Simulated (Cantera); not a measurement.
Charge: 1 mol Ti(NMe2)4, 22 mol N2, 1.5 mol H2, at 1.35 Torr.

Method: chemical equilibrium by Gibbs-energy minimisation in Cantera with the NASA 1993 tables (ideal gas, pure condensed phases). Candidate condensed phases: C, C6H6, C7H8, C8H18, Ti, TiC, TiN; 93 gas species. The feed counts by its element totals alone. TiC: taken at fixed stoichiometry. The numbers say what is thermodynamically allowed, not how fast it happens. All values below are at 2073 K.

Base state: N2 0.624, H2 0.331, H 0.0356, HCN 0.00884, HNC 0.000571, C2H2 (acetylene) 0.000405, CN 2.63e-5 (mole fractions); condensed: C(graphite) + TiC(s).

What changes in the equilibrium state with this change: pressure from 1.35 Torr to 100 Torr?


| species | before | after |
|---|---|---|
| N2 | 0.624 | 0.634 |
| H2 | 0.331 | 0.352 |
| HCN | 0.00884 | 0.00918 |
| H | 0.0356 | 0.00427 |
| CN | 2.63e-5 | 3.09e-6 |
| C2H2 (acetylene) | 0.000405 | 0.000431 |
| C(graphite), mol | 6.61 | 6.60 |
| TiC(s), mol | 1.000 | 1.000 |
